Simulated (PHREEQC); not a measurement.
H2SO4 is added in steps, without added water, to 1 kg of water holding 0.055 mol/kgw NH4HF2 and 0.00022 mol/kgw (NH4)2SiF6, at 25 °C. Oxygen alone is held at its pressure in air (log pO2 = -0.68). CO2 from the air is kept out. Only these solids could form: SiO2(a).

Base run: PHREEQC, ion-association model, wateq4f.dat. Each further column changes one thing. The table gives F- (mol/kgw).

```csv
H2SO4 added (mol),base,NH4HF2 from 0.055 to 0.0275 mol/kgw,NH4HF2 left out,diluted 5-fold with water,no solid may form
0,0.0485,0.0261,0.000834,0.0113,0.0485
0.0045,0.0402,0.0182,0.000131,0.00493,0.0402
0.009,0.0326,0.0116,7.76e-5,0.00225,0.0326
0.0135,0.0256,0.00702,5.70e-5,0.00137,0.0256
0.018,0.0194,0.00442,4.58e-5,0.000995,0.0194
0.0225,0.0142,0.00308,3.87e-5,0.000787,0.0142
0.027,0.0103,0.00234,3.37e-5,0.000656,0.0103
0.0315,0.00752,0.00188,3.00e-5,0.000565,0.00752
0.036,0.00571,0.00158,2.71e-5,0.000498,0.00571
```

wateq4f.dat counts part of the HF as a dimer, H2F2, which phreeqc.dat doesn't know; its constant is uncertain. SiF6-2 is the database's only silicon fluoride.
